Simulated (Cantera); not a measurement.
Predominance diagram of Ba at 1502 °C against the partial pressures of O2 and F2 (log10, bar). Cantera with NASA thermochemical tables; ideal gases at 1 bar, condensed phases pure. Candidates: Ba(l), BaF2(l), BaO(s). Only these pure phases compete in this equilibrium. Not in the tables: the peroxide, oxide halides.

```
log p(F2) \ log p(O2)
        columns: -14, -13.3, -12.6, -11.9, -11.2, -10.5, -9.8, -9.1, -8.4, -7.7, -7, -6.3, -5.6, -4.9, -4.2, -3.5, -2.8, -2.1, -1.4, -0.7, 0
      1  A A A A A A A A A A A A A A A A A A A A A
   -1.8  B B B B B B B B B B B B B B B B B B B B B
   -4.6  B B B B B B B B B B B B B B B B B B B B B
   -7.3  B B B B B B B B B B B B B B B B B B B B B
  -10.1  B B B B B B B B B B B B B B B B B B B B B
  -12.9  B B B B B B B B B B B B B B B B B B B B B
  -15.7  B B B B B B B B B B B B B B B B B B B B B
  -18.4  B B B B B B B B B B B B B B C C C C C C C
  -21.2  B B B B B B C C C C C C C C C C C C C C C
    -24  C C C C C C C C C C C C C C C C C C C C C
```

A: out of reach (another gas would pass 10 bar, or a non-metal would condense); B: BaF2(l); C: BaO(s).
